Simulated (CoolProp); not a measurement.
The fluid at 196.74 K and 2.87 MPa (liquid) is heated at constant pressure to 234.9 K. The same conditions are run with several fluids, on thermodynamics alone (safety and materials aside).

Values from CoolProp's reference Helmholtz-energy equation of state of each fluid (R236FA: Pan 2012; CF4 (R14): Platzer 1990; acetone: Lemmon 2006; R134a: Tillner-Roth 1994; ethylbenzene: Zhou 2012). The equations of Platzer and Polt are older, rougher fits.

```
fluid         heat (kJ/kg)  final phase  final density (kg/m³)
------------  ------------  -----------  ---------------------
R236FA                44.3       liquid                   1560
CF4 (R14)              109          gas                    181
acetone               76.7       liquid                    855
R134a                 46.7       liquid                   1420
ethylbenzene          58.5       liquid                    919
```
